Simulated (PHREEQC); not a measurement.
PHREEQC input (ion-association model with the Debye-Hückel limiting law, wateq4f.dat):

```
SOLUTION_SPECIES
  PO4-3 + 3H+ = H3PO4  # constants of phreeqc.dat
    -log_k 21.721
    -delta_h -10.1 kJ
SOLUTION 1
  temp 25
  units mol/kgw
  pH 7 charge
  Cl 0.168
  Fe(2) 0.084
  C(4) 0.001
  Na 0.581
  P 0.29
END
```

Output:

```
Initial solution 1.

-----------------------------Solution composition------------------------------

	Elements           Molality       Moles

	C(4)              1.000e-03   1.000e-03
	Cl                1.680e-01   1.680e-01
	Fe(2)             8.400e-02   8.400e-02
	Na                5.810e-01   5.810e-01
	P                 2.900e-01   2.900e-01

----------------------------Description of solution----------------------------

                                       pH  =   7.682      Charge balance
                                       pe  =   4.000
                        Activity of water  =   0.981
                 Ionic strength (mol/kgw)  =   1.101e+00
                       Mass of water (kg)  =   1.000e+00
                 Total alkalinity (eq/kg)  =   2.910e-01
                       Total CO2 (mol/kg)  =   1.000e-03
                       Temperature (°C)  =  25.00
                  Electrical balance (eq)  =   2.113e-11
 Percent error, 100*(Cat-|An|)/(Cat+|An|)  =   0.00
                               Iterations  =   9
                                  Total H  = 1.113035e+02
                                  Total O  = 5.666924e+01

----------------------------Distribution of species----------------------------

                                               Log       Log       Log    mole V
   Species          Molality    Activity  Molality  Activity     Gamma  cm³/mol

   OH-             1.619e-06   4.720e-07    -5.791    -6.326    -0.535     (0)
   H+              7.136e-08   2.081e-08    -7.147    -7.682    -0.535      0.00
   H2O             5.551e+01   9.810e-01     1.744    -0.008     0.000     18.07
C(4)          1.000e-03
   HCO3-           8.296e-04   2.419e-04    -3.081    -3.616    -0.535     (0)
   CO3-2           7.544e-05   5.453e-07    -4.122    -6.263    -2.141     (0)
   FeHCO3+         4.713e-05   1.374e-05    -4.327    -4.862    -0.535     (0)
   NaHCO3          2.295e-05   2.295e-05    -4.639    -4.639     0.000     (0)
   CO2             1.153e-05   1.153e-05    -4.938    -4.938     0.000     (0)
   FeCO3           7.430e-06   7.430e-06    -5.129    -5.129     0.000     (0)
   NaCO3-          5.876e-06   1.713e-06    -5.231    -5.766    -0.535     (0)
Cl            1.680e-01
   Cl-             1.679e-01   4.895e-02    -0.775    -1.310    -0.535     (0)
   FeCl+           1.316e-04   3.838e-05    -3.881    -4.416    -0.535     (0)
Fe(2)         8.400e-02
   Fe+2            7.860e-02   5.680e-04    -1.105    -3.246    -2.141     (0)
   FeHPO4          4.534e-03   4.534e-03    -2.344    -2.344     0.000     (0)
   FeH2PO4+        6.560e-04   1.913e-04    -3.183    -3.718    -0.535     (0)
   FeCl+           1.316e-04   3.838e-05    -3.881    -4.416    -0.535     (0)
   FeHCO3+         4.713e-05   1.374e-05    -4.327    -4.862    -0.535     (0)
   FeOH+           2.905e-05   8.470e-06    -4.537    -5.072    -0.535     (0)
   FeCO3           7.430e-06   7.430e-06    -5.129    -5.129     0.000     (0)
   Fe(OH)2         3.399e-09   3.399e-09    -8.469    -8.469     0.000     (0)
   Fe(OH)3-        2.042e-11   5.955e-12   -10.690   -11.225    -0.535     (0)
H(0)          6.129e-27
   H2              3.064e-27   3.064e-27   -26.514   -26.514     0.000     (0)
Na            5.810e-01
   Na+             5.787e-01   1.687e-01    -0.238    -0.773    -0.535     (0)
   NaHPO4-         2.262e-03   6.596e-04    -2.645    -3.181    -0.535     (0)
   NaHCO3          2.295e-05   2.295e-05    -4.639    -4.639     0.000     (0)
   NaCO3-          5.876e-06   1.713e-06    -5.231    -5.766    -0.535     (0)
O(0)          8.545e-40
   O2              4.272e-40   4.272e-40   -39.369   -39.369     0.000     (0)
P             2.900e-01
   HPO4-2          2.774e-01   2.005e-03    -0.557    -2.698    -2.141     (0)
   FeHPO4          4.534e-03   4.534e-03    -2.344    -2.344     0.000     (0)
   PO4-3           2.852e-03   4.344e-08    -2.545    -7.362    -4.817     (0)
   H2PO4-          2.304e-03   6.718e-04    -2.637    -3.173    -0.535     (0)
   NaHPO4-         2.262e-03   6.596e-04    -2.645    -3.181    -0.535     (0)
   FeH2PO4+        6.560e-04   1.913e-04    -3.183    -3.718    -0.535     (0)
   H3PO4           1.597e-09   2.058e-09    -8.797    -8.687     0.110     (0)

------------------------------Saturation indices-------------------------------

  Phase               SI** log IAP   log K(298 K,   1 atm)

  CO2(g)           -3.47     -4.94   -1.47  CO2
  H2(g)           -23.36    -26.51   -3.15  H2
  H2O(g)           -1.52     -0.01    1.51  H2O
  Halite           -3.67     -2.08    1.58  NaCl
  Nahcolite        -3.84     -4.39   -0.55  NaHCO3
  Natron           -6.58     -7.89   -1.31  Na2CO3:10H2O
  O2(g)           -36.48    -39.37   -2.89  O2
  Siderite          1.38     -9.51  -10.89  FeCO3
  Siderite(d)(3)    0.94     -9.51  -10.45  FeCO3
  Thermonatrite    -7.94     -7.82    0.12  Na2CO3:H2O
  Trona           -11.42    -12.21   -0.80  NaHCO3:Na2CO3:2H2O
  Vivianite        11.47    -24.53  -36.00  Fe3(PO4)2:8H2O

**For a gas, SI = log10(fugacity). Fugacity = pressure * phi / 1 atm.
  For ideal gases, phi = 1.
```

This is a speciation only: nothing precipitates in the calculation. Saturation is exceeded, for instance for Vivianite, Siderite; the values hold only as long as no solid forms. The ionic strength is past about 0.7 mol/kgw, beyond the range of this activity model, so the values are rough. Species that the database lacks are ignored. H3PO4, which wateq4f.dat lacks, is added to it with the constant of phreeqc.dat. Rows of some solids may be left out of the saturation table. The pe isn't typed and stays at its default of 4, so the indices of metals, sulfur and redox gases mean little.
